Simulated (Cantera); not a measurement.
**Stirred combustor or abatement burner**

A perfectly stirred reactor is fed with C2H4 : O2 : N2 = 1 : 2.73 : 10.3 (molar parts), equivalence ratio 1.1, at 14.0 bar; it is adiabatic with a 673 K inlet, and is followed from long to short residence time, starting on the burning branch (τ in s: 0.024, 0.013, 0.0068, 0.0036, 0.0019, 0.001, 0.00054, 0.00029, 0.00015, 8.1e-05, 4.3e-05, 2.3e-05, 1.2e-05).

Cantera simulation using GRI-Mech 3.0 (53 species, 325 reactions); the numbers are that mechanism's predictions, not measurements. GRI-Mech 3.0 was tuned for natural gas; its chemistry of ethylene as a main component is partial and can be far from experiment. The pressure lies above the range GRI-Mech 3.0 was tuned for (to about 10 atm).

| τ (s) | T (K) | x C2H4 | x O2 | x NO2 | x CH4 | x HCO |
|---|---|---|---|---|---|---|
| 0.024 | 2655 | 2.52e-7 | 0.00283 | 1.04e-6 | 4.71e-8 | 8.11e-8 |
| 0.013 | 2655 | 4.61e-7 | 0.00289 | 1.02e-6 | 8.52e-8 | 8.68e-8 |
| 0.0068 | 2654 | 8.70e-7 | 0.00301 | 9.91e-7 | 1.57e-7 | 9.82e-8 |
| 0.0036 | 2651 | 1.61e-6 | 0.00322 | 9.49e-7 | 2.78e-7 | 1.19e-7 |
| 0.0019 | 2647 | 2.94e-6 | 0.00356 | 8.96e-7 | 4.76e-7 | 1.59e-7 |
| 0.0010 | 2639 | 5.29e-6 | 0.00409 | 8.41e-7 | 7.81e-7 | 2.34e-7 |
| 0.00054 | 2627 | 9.14e-6 | 0.00485 | 7.94e-7 | 1.19e-6 | 3.66e-7 |
| 0.00029 | 2608 | 1.56e-5 | 0.00593 | 7.53e-7 | 1.75e-6 | 6.07e-7 |
| 0.00015 | 2580 | 2.68e-5 | 0.00747 | 7.09e-7 | 2.56e-6 | 1.08e-6 |
| 8.1e-5 | 2545 | 4.39e-5 | 0.00933 | 6.54e-7 | 3.62e-6 | 1.88e-6 |
| 4.3e-5 | 2500 | 7.27e-5 | 0.0117 | 5.77e-7 | 5.35e-6 | 3.39e-6 |
| 2.3e-5 | 2447 | 0.000121 | 0.0146 | 4.84e-7 | 8.45e-6 | 6.12e-6 |
| 1.2e-5 | 2381 | 0.000213 | 0.0183 | 3.77e-7 | 1.52e-5 | 1.14e-5 |
x: mole fraction; the columns are a selection and need not sum to one.
